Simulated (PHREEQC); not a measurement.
PHREEQC input (ion-association model, phreeqc.dat):

```
SOLUTION 1
  temp 25
  units mol/kgw
  pH 7 charge
  Na 0.017
  B 0.0035
  P 0.036
  K 0.108
END
```

Output:

```
Initial solution 1.

-----------------------------Solution composition------------------------------

	Elements           Molality       Moles

	B                 3.500e-03   3.500e-03
	K                 1.080e-01   1.080e-01
	Na                1.700e-02   1.700e-02
	P                 3.600e-02   3.600e-02

----------------------------Description of solution----------------------------

                                       pH  =  12.164      Charge balance
                                       pe  =   4.000
    Specific Conductance (µS/cm,  25°C)  = 13384
                        Density (g/cm³)  =   1.00519
                               Volume (L)  =   1.00340
                        Activity of water  =   0.997
                 Ionic strength (mol/kgw)  =   2.170e-01
                       Mass of water (kg)  =   1.000e+00
                 Total alkalinity (eq/kg)  =   8.900e-02
                       Temperature (°C)  =  25.00
                  Electrical balance (eq)  =  -1.018e-13
 Percent error, 100*(Cat-|An|)/(Cat+|An|)  =  -0.00
                               Iterations  =  13
                                  Total H  = 1.110480e+02
                                  Total O  = 5.568175e+01

----------------------------Distribution of species----------------------------

                                               Log       Log       Log    mole V
   Species          Molality    Activity  Molality  Activity     Gamma  cm³/mol

   OH-             2.103e-02   1.473e-02    -1.677    -1.832    -0.155     -3.46
   H+              8.624e-13   6.851e-13   -12.064   -12.164    -0.100      0.00
   H2O             5.551e+01   9.969e-01     1.744    -0.001     0.000     18.07
B             3.500e-03
   H2BO3-          3.497e-03   2.599e-03    -2.456    -2.585    -0.129     (0)
   H3BO3           2.944e-06   3.095e-06    -5.531    -5.509     0.022     39.23
H(0)          6.323e-36
   H2              3.161e-36   3.323e-36   -35.500   -35.478     0.022     28.61
K             1.080e-01
   K+              1.076e-01   7.591e-02    -0.968    -1.120    -0.151      9.36
   KHPO4-          4.076e-04   3.021e-04    -3.390    -3.520    -0.130     38.77
Na            1.700e-02
   Na+             1.693e-02   1.260e-02    -1.771    -1.900    -0.128     -0.91
   NaHPO4-         6.763e-05   5.013e-05    -4.170    -4.300    -0.130     49.04
   NaOH            1.765e-14   1.855e-14   -13.753   -13.732     0.022     (0)
O(0)          7.136e-22
   O2              3.568e-22   3.751e-22   -21.448   -21.426     0.022     30.40
P             3.600e-02
   PO4-3           2.847e-02   1.343e-03    -1.546    -2.872    -1.326    -19.77
   HPO4-2          7.051e-03   2.041e-03    -2.152    -2.690    -0.538      8.35
   KHPO4-          4.076e-04   3.021e-04    -3.390    -3.520    -0.130     38.77
   NaHPO4-         6.763e-05   5.013e-05    -4.170    -4.300    -0.130     49.04
   H2PO4-          3.039e-08   2.252e-08    -7.517    -7.647    -0.130     33.86
   H3PO4           2.161e-18   2.272e-18   -17.665   -17.644     0.022     47.41

------------------------------Saturation indices-------------------------------

  Phase               SI** log IAP   log K(298 K,   1 atm)

  H2(g)           -32.38    -35.48   -3.10  H2
  H2O(g)           -1.50     -0.00    1.50  H2O
  O2(g)           -18.53    -21.43   -2.89  O2

**For a gas, SI = log10(fugacity). Fugacity = pressure * phi / 1 atm.
  For ideal gases, phi = 1.
```

This is a speciation only: nothing precipitates in the calculation. Rows of some solids may be left out of the saturation table. The pe isn't typed and stays at its default of 4, so the indices of metals, sulfur and redox gases mean little.
